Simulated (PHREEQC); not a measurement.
PHREEQC input (ion-association model, phreeqc.dat):

```
SOLUTION 1
  temp 25
  units mmol/kgw
  pH 7 charge
  B 0.882
  F 3.528
  Na 0.882
  C(4) 0.18
  K 0.18
END
```

Output:

```
Initial solution 1.

-----------------------------Solution composition------------------------------

	Elements           Molality       Moles

	B                 8.820e-04   8.820e-04
	C(4)              1.800e-04   1.800e-04
	F                 3.528e-03   3.528e-03
	K                 1.800e-04   1.800e-04
	Na                8.820e-04   8.820e-04

----------------------------Description of solution----------------------------

                                       pH  =   3.211      Charge balance
                                       pe  =   4.000
    Specific Conductance (µS/cm,  25°C)  = 352
                        Density (g/cm³)  =   0.99715
                               Volume (L)  =   1.00301
                        Activity of water  =   1.000
                 Ionic strength (mol/kgw)  =   1.704e-03
                       Mass of water (kg)  =   1.000e+00
                 Total alkalinity (eq/kg)  =  -2.466e-03
                       Total CO2 (mol/kg)  =   1.800e-04
                       Temperature (°C)  =  25.00
                  Electrical balance (eq)  =  -1.320e-17
 Percent error, 100*(Cat-|An|)/(Cat+|An|)  =  -0.00
                               Iterations  =   8
                                  Total H  = 1.110165e+02
                                  Total O  = 5.550872e+01

----------------------------Distribution of species----------------------------

                                               Log       Log       Log    mole V
   Species          Molality    Activity  Molality  Activity     Gamma  cm³/mol

   H+              6.430e-04   6.158e-04    -3.192    -3.211    -0.019      0.00
   OH-             1.721e-11   1.644e-11   -10.764   -10.784    -0.020     -4.10
   H2O             5.551e+01   9.999e-01     1.744    -0.000     0.000     18.07
B             8.820e-04
   H3BO3           6.774e-04   6.776e-04    -3.169    -3.169     0.000     39.23
   BF4-            1.300e-04   1.242e-04    -3.886    -3.906    -0.020     (0)
   BF2(OH)2-       3.782e-05   3.612e-05    -4.422    -4.442    -0.020     (0)
   BF3OH-          3.638e-05   3.475e-05    -4.439    -4.459    -0.020     (0)
   BF(OH)3-        4.024e-07   3.843e-07    -6.395    -6.415    -0.020     (0)
   H2BO3-          6.630e-10   6.333e-10    -9.178    -9.198    -0.020     (0)
C(4)          1.800e-04
   CO2             1.799e-04   1.799e-04    -3.745    -3.745     0.000     34.43
   HCO3-           1.360e-07   1.300e-07    -6.867    -6.886    -0.020     24.69
   (CO2)2          5.940e-10   5.943e-10    -9.226    -9.226     0.000     68.87
   NaHCO3          6.151e-11   6.153e-11   -10.211   -10.211     0.000      1.80
   CO3-2           1.186e-14   9.897e-15   -13.926   -14.004    -0.078     -5.24
   NaCO3-          1.625e-16   1.552e-16   -15.789   -15.809    -0.020     -1.02
F             3.528e-03
   F-              1.492e-03   1.425e-03    -2.826    -2.846    -0.020     -1.31
   HF              1.315e-03   1.316e-03    -2.881    -2.881     0.000     12.50
   BF4-            1.300e-04   1.242e-04    -3.886    -3.906    -0.020     (0)
   BF2(OH)2-       3.782e-05   3.612e-05    -4.422    -4.442    -0.020     (0)
   BF3OH-          3.638e-05   3.475e-05    -4.439    -4.459    -0.020     (0)
   HF2-            7.528e-06   7.190e-06    -5.123    -5.143    -0.020     22.07
   NaF             6.899e-07   6.902e-07    -6.161    -6.161     0.000      7.26
   BF(OH)3-        4.024e-07   3.843e-07    -6.395    -6.415    -0.020     (0)
H(0)          5.367e-18
   H2              2.683e-18   2.684e-18   -17.571   -17.571     0.000     28.61
K             1.800e-04
   K+              1.800e-04   1.719e-04    -3.745    -3.765    -0.020      9.02
Na            8.820e-04
   Na+             8.813e-04   8.420e-04    -3.055    -3.075    -0.020     -1.46
   NaF             6.899e-07   6.902e-07    -6.161    -6.161     0.000      7.26
   NaHCO3          6.151e-11   6.153e-11   -10.211   -10.211     0.000      1.80
   NaCO3-          1.625e-16   1.552e-16   -15.789   -15.809    -0.020     -1.02
   NaOH            1.383e-24   1.384e-24   -23.859   -23.859     0.000     (0)
O(0)          0.000e+00
   O2              0.000e+00   0.000e+00   -57.238   -57.238     0.000     30.40

------------------------------Saturation indices-------------------------------

  Phase               SI** log IAP   log K(298 K,   1 atm)

  CO2(g)           -2.28     -3.74   -1.47  CO2
  H2(g)           -14.47    -17.57   -3.10  H2
  H2O(g)           -1.50     -0.00    1.50  H2O
  O2(g)           -54.35    -57.24   -2.89  O2

**For a gas, SI = log10(fugacity). Fugacity = pressure * phi / 1 atm.
  For ideal gases, phi = 1.
```

This is a speciation only: nothing precipitates in the calculation. Real BF4- forms and hydrolyses slowly; the run takes it at equilibrium. Rows of some solids may be left out of the saturation table. The pe isn't typed and stays at its default of 4, so the indices of metals, sulfur and redox gases mean little. The printed conductance leaves out ions that have no diffusion coefficient in the database.
